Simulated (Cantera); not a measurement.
Mixture: C₂H₄ : O₂ : N₂ = 1 : 2 : 7.52 (molar parts), at 500000 Pa, adiabatic and at constant volume. Ignition delay is the time to a rise of 400 K.

Detailed kinetics in Cantera: GRI-Mech 3.0 (53 species, 325 reactions). GRI-Mech 3.0 was tuned for natural gas; its chemistry of ethylene as a main component is partial and can be far from experiment.

Q: What does this change do: constant pressure in place of constant volume?

A: 
```tsv
quantity	before	after
delay at 1175 K	1.55 ms	1.56 ms
delay at 1275 K	0.132 ms	0.133 ms
delay at 1375 K	22.0 µs	22.7 µs
delay at 1475 K	8.63 µs	9.08 µs
delay at 1575 K	4.90 µs	5.22 µs
apparent activation energy between 1475 and 1575 K	110 kJ/mol	110 kJ/mol
```
